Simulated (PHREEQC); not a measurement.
## Copper plating or etch bath: speciation

Dissolve 0.2 mol/kgw CuCl2, 0.00033 mol/kgw HBF4 and 0.0003 mol/kgw MgCl2 at 20 °C. Closed to the air; pH follows from the charge balance.

Model: ion-association model, wateq4f.dat, run in PHREEQC.

Question: Give the saturation index SI = log(IAP/K) of CuF2:2H2O (CuF2:2H2O), Atacamite (Cu2(OH)3Cl), Tenorite (CuO), Cu(OH)2 (Cu(OH)2), before anything precipitates. Which could form?

Answer: CuF2:2H2O -3.74; Atacamite -1.60; Tenorite -2.94; Cu(OH)2 -3.97. All of them are undersaturated. (pH 3.13.)

Real BF4- forms and hydrolyses slowly; the run takes it at equilibrium.

A positive SI says that a solid can form, not how fast.
